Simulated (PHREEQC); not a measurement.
A made-up water analysis in mg/kgw, 25 °C, pH 2.28, pe 8.5:

```
constituent              mg/kgw
-----------------------  ------
Na                         2690
K                           150
Ca                          116
Mg                          133
Cl                         1350
S(6) as SO4                5320
Pb                         55.7
Zn                         1.16
O(0) (dissolved oxygen)   0.611
Br                         2.59
```

Valence states are taken as typed.

Computed with PHREEQC (ion-association model, wateq4f.dat).

**Question.** Give the saturation index SI = log(IAP/K) of Anglesite (PbSO4), Epsomite (MgSO4:7H2O), Gypsum (CaSO4:2H2O), Halite (NaCl), Mirabilite (Na2SO4:10H2O), before anything precipitates. Which could form?

**Answer.** Anglesite +1.20; Epsomite -2.81; Gypsum -0.62; Halite -4.22; Mirabilite -3.00. Supersaturated: Anglesite. (pH 2.28.)

A positive SI says that a solid can form, not how fast.
